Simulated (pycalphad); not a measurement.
Source of the numbers: pycalphad with the COST 507 light-alloy database (1999); pressure 1 atm. The database dates from 1999; later assessments differ in places, in temperatures and in the compounds included. Amounts are mole fractions of atoms.

**Question.** Give the equilibrium state of Al-1.3Si-2.56C (at.%) at 1402 °C.

**Answer.** 
```
T = 1675.00 K, P = 101325 Pa, N = 1 mol of atoms
G = -98327 J/mol, H = 49873 J/mol, S = 88.48 J/(mol K)  (SER reference)
chemical potentials (J/mol): Al -98581, Si -138995, C -68125
phase             fraction      x(Al)      x(Si)       x(C)
LIQUID              0.9424     0.9853     0.0138   0.000972
AL4C3               0.0576     0.5708   0.000617     0.4286
```

**Question.** Give the equilibrium state of Al-1.3Si-2.56C (at.%) at 452 °C.

**Answer.** 
```
T = 725.00 K, P = 101325 Pa, N = 1 mol of atoms
G = -27297 J/mol, H = 9662 J/mol, S = 50.98 J/(mol K)  (SER reference)
chemical potentials (J/mol): Al -26188, Si -18450, C -73463
phase             fraction      x(Al)      x(Si)       x(C)
FCC_A1              0.9402     0.9953     0.0047   7.61e-14
AL4SIC4             0.0576     0.4444     0.1111     0.4444
DIAMOND_A4          0.0022    5.7e-08     1.0000   1.35e-12
```

Database names, with the compositions (at.%) that they take in these runs: AL4C3: Al 57 C 43; AL4SIC4: Al 44 C 44 Si 11. FCC_A1 is fcc; DIAMOND_A4 is diamond (Si).
